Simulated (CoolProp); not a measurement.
The fluid at 500.95 K and 0.453 MPa (gas) is heated at constant pressure to 514.4 K. The same conditions are run with several fluids, on thermodynamics alone (safety and materials aside).

Computed with CoolProp (reference Helmholtz-energy equation of state of each fluid (cis-2-butene: Lemmon 2005; 1-butene: Lemmon 2005; n-butane: Bücker 2006; normal hydrogen: Leachman 2009; sulfur hexafluoride: Guder 2009)).

**Question.** Rank cis-2-butene, 1-butene, n-butane, normal hydrogen, sulfur hexafluoride by heat (kJ/kg), highest first.

**Answer.** normal hydrogen (195), n-butane (35.1), 1-butene (31.6), cis-2-butene (30.3), sulfur hexafluoride (11.9)

| fluid | final density (kg/m³) |
|---|---|
| cis-2-butene | 6.07 |
| 1-butene | 6.06 |
| n-butane | 6.29 |
| normal hydrogen | 0.213 |
| sulfur hexafluoride | 15.6 |
